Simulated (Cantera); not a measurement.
Cantera with NASA thermochemical tables; ideal gases at 1 bar, condensed phases pure. Values are per mole of reaction as written; species without (g) are pure solids or liquids, kept so even where they would boil at 1 bar.

Between 598 and 1398 K, where is each reaction favourable under standard conditions?
- 3 CaO + N₂O(g) = 3 Ca(g) + 2 NO₂(g)


- 3 CaO + N₂O(g) = 3 Ca(g) + 2 NO₂(g): ΔG° is 2065 kJ at 598 K and 1616 kJ at 1398 K; it stays positive (K < 1). ΔH° is 2375 kJ and ΔS° 543 J/K at 1398 K.
